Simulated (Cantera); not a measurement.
What does this Cantera script print?

```python
import numpy as np
import cantera as ct

gas = ct.Solution("gri30.yaml")
gas.TPX = 1000, 101325, {'C2H4': 1, 'O2': 2.2, 'N2': 25.1}
reactor = ct.IdealGasReactor(gas, energy="on", clone=False)
net = ct.ReactorNet([reactor])
net.rtol, net.atol = 1e-08, 1e-16
show = ['C2H4', 'O2', 'O', 'H2', 'C2H2', 'HCO']
times = np.geomspace(5e-06, 9, 12)

steps = ct.SolutionArray(gas, extra=["t"])
rows = []
print(f"{'t/s':>10s}{'T/K':>9s}{'P/Pa':>11s}" + "".join(f"{s:>11s}" for s in show))
for t in times:
    while net.time < t:
        t_next = net.step()
        steps.append(gas.state, t=t_next)
    rows.append([np.interp(t, steps.t, y) for y in (steps.T, steps.P, *steps(*show).X.T)])
    print(f"{t:10.3e}{rows[-1][0]:9.1f}{rows[-1][1]:11.4g}" + "".join(f"{x:11.3e}" for x in rows[-1][2:]))
rate = np.gradient(steps.T, steps.t)
print("integrator steps:", len(steps.t))
if steps.T.max() > steps.T[0] + 200:
    print(f"time of steepest temperature rise: {steps.t[rate.argmax()]:.4e} s")
gas.TPX = 1000, 101325, {'C2H4': 1, 'O2': 2.2, 'N2': 25.1}
gas.equilibrate("UV")
print(f"equilibrium (UV): T = {gas.T:.1f} K  " + "  ".join(f"{s} {gas[s].X[0]:.3e}" for s in show))
```

Result:

```
       t/s      T/K       P/Pa       C2H4         O2          O         H2       C2H2        HCO
 5.000e-06   1000.0  1.013e+05  3.534e-02  7.774e-02  4.709e-18  2.089e-12  2.089e-12  1.530e-18
 1.852e-05   1000.0  1.013e+05  3.534e-02  7.774e-02  6.999e-18  7.738e-12  7.738e-12  2.363e-18
 6.859e-05   1000.0  1.013e+05  3.534e-02  7.774e-02  8.875e-18  2.866e-11  2.866e-11  3.101e-18
 2.541e-04   1000.0  1.013e+05  3.534e-02  7.774e-02  9.794e-18  1.062e-10  1.062e-10  3.432e-18
 9.411e-04   1000.0  1.013e+05  3.534e-02  7.774e-02  1.298e-17  3.932e-10  3.932e-10  4.589e-18
 3.486e-03   1000.0  1.013e+05  3.534e-02  7.774e-02  2.029e-17  1.456e-09  1.456e-09  7.226e-18
 1.291e-02   1000.0  1.013e+05  3.534e-02  7.774e-02  3.007e-17  5.395e-09  5.395e-09  1.064e-17
 4.782e-02   1000.0  1.013e+05  3.534e-02  7.774e-02  7.002e-17  1.998e-08  1.998e-08  2.426e-17
 1.771e-01   1000.0  1.013e+05  3.534e-02  7.774e-02  1.179e-15  7.404e-08  7.401e-08  4.024e-16
 6.560e-01   2099.5  2.188e+05  9.832e-21  2.048e-06  1.348e-06  1.503e-02  7.576e-17  6.487e-09
 2.430e+00   2099.5  2.188e+05  9.790e-21  2.049e-06  1.349e-06  1.503e-02  7.547e-17  6.487e-09
 9.000e+00   2099.5  2.188e+05  9.790e-21  2.049e-06  1.349e-06  1.503e-02  7.547e-17  6.487e-09
integrator steps: 2404
time of steepest temperature rise: 5.0027e-01 s
equilibrium (UV): T = 2099.5 K  C2H4 1.066e-20  O2 2.049e-06  O 1.349e-06  H2 1.503e-02  C2H2 8.218e-17  HCO 6.487e-09
```

Model: GRI-Mech 3.0 (53 species, 325 reactions), integrated in Cantera. GRI-Mech 3.0 was tuned for natural gas; its chemistry of ethylene as a main component is partial and can be far from experiment.
